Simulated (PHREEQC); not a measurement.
Part of a PHREEQC output (Pitzer model, pitzer.dat) (species under 1e-09 mol/kgw left out):

```
Initial solution 1.

-----------------------------Solution composition------------------------------

	Elements           Molality       Moles

	Fe                1.800e-02   1.800e-02
	Mg                3.600e-02   3.600e-02
	S(6)              5.650e-02   5.650e-02

----------------------------Description of solution----------------------------

                                       pH  =   3.176      Charge balance
                                       pe  =   4.000
    Specific Conductance (µS/cm,  83°C)  = 22525
                        Density (g/cm³)  =   0.97712
                               Volume (L)  =   1.03090
                        Activity of water  =   0.999
                 Ionic strength (mol/kgw)  =   2.155e-01
                       Mass of water (kg)  =   1.000e+00
                 Total alkalinity (eq/kg)  =  -5.000e-03
                       Temperature (°C)  =  83.00
                  Electrical balance (eq)  =   1.227e-11
 Percent error, 100*(Cat-|An|)/(Cat+|An|)  =   0.00
                               Iterations  =  14
                         Gamma iterations  =   3
                      Osmotic coefficient  =   0.59461
                         Density of water  =   0.96989
                                  Total H  = 1.110174e+02
                                  Total O  = 5.573222e+01

----------------------------Distribution of species----------------------------

                                                    MacInnes  MacInnes
                                MacInnes       Log       Log       Log    mole V
   Species          Molality    Activity  Molality  Activity     Gamma  cm³/mol

   H+              9.780e-04   6.661e-04    -3.010    -3.176    -0.167      0.00
   H2O             5.551e+01   9.988e-01     1.744    -0.001     0.000     18.58
Fe            1.800e-02
   Fe+2            1.800e-02   3.665e-03    -1.745    -2.436    -0.691    -19.01
Mg            3.600e-02
   Mg+2            3.600e-02   6.924e-03    -1.444    -2.160    -0.716    -22.78
   MgOH+           1.663e-09   1.116e-09    -8.779    -8.952    -0.173     (0)
S(6)          5.650e-02
   SO4-2           5.248e-02   7.924e-03    -1.280    -2.101    -0.821     16.31
   HSO4-           4.022e-03   2.890e-03    -2.396    -2.539    -0.144     41.89

------------------------------Saturation indices-------------------------------

  Phase               SI** log IAP   log K(356 K,   1 atm)

  Brucite         -10.57    -20.87  -10.30  Mg(OH)2
  Epsomite         -2.70     -4.26   -1.56  MgSO4:7H2O
  H2O(g)           -0.28     -0.00    0.28  H2O
  Hexahydrite      -2.53     -4.26   -1.73  MgSO4:6H2O
  Kieserite        -2.67     -4.26   -1.59  MgSO4:H2O
  Leonhardite      -3.38     -4.26   -0.89  MgSO4:4H2O
  Pentahydrite     -2.98     -4.26   -1.28  MgSO4:5H2O

**For a gas, SI = log10(fugacity). Fugacity = pressure * phi / 1 atm.
  For ideal gases, phi = 1.
```

Task: What share of the S does its main species hold, and what mean charge does dissolved S carry?

Result: SO4-2 holds 93 % of the S; over all its species the charge per S is -1.93.

No solid was allowed to form. Species that the database lacks are ignored. At this temperature some constants are extrapolated from 25 °C, and those without enthalpy data are left unchanged. Rows of some solids may be left out of the saturation table. The pe isn't typed and stays at its default of 4, so the indices of metals, sulfur and redox gases mean little. Solids whose constants lack an enthalpy keep their 25 °C log K in the table.
